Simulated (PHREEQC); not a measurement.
BaCl2 is added in steps, without added water, to 1 kg of water holding 4.9 mmol/kgw HF, 140 mmol/kgw (CH3)4NF and 1.9 mmol/kgw H2SO4, at 25 °C. O2 is buffered at 0.21 atm. The system is closed to CO2. Solids allowed: Barite, BaF2. Others were left out.

Base run: PHREEQC, ion-association model, wateq4f.dat. Each further column changes one thing. The table gives pH.

| BaCl2 added (mol) | base | (CH3)4NF left out | (CH3)4NF replaced by NaF at the same molality | diluted 2-fold with water | no solid may form |
|---|---|---|---|---|---|
| 0 | 4.41 | 2.41 | 4.39 | 4.37 | 4.41 |
| 0.0135 | 4.31 | 2.40 | 4.29 | 4.20 | 4.39 |
| 0.0225 | 4.22 | 2.41 | 4.20 | 4.05 | 4.39 |
| 0.036 | 4.06 | 2.41 | 4.04 | 3.87 | 4.37 |
| 0.0495 | 3.87 | 2.41 | 3.85 | 3.75 | 4.36 |
| 0.0585 | 3.74 | 2.42 | 3.73 | 3.70 | 4.36 |
| 0.072 | 3.58 | 2.42 | 3.57 | 3.64 | 4.35 |

(CH3)4N+ isn't in the database: it is added as a free cation with an ion size of 4 Å.  In at least one series the solution becomes supersaturated in solids that the run did not let form, among them Barite, BaF2. Solids allowed in the column '(CH3)4NF replaced by NaF at the same molality': Barite, BaF2, Halite, Mirabilite.
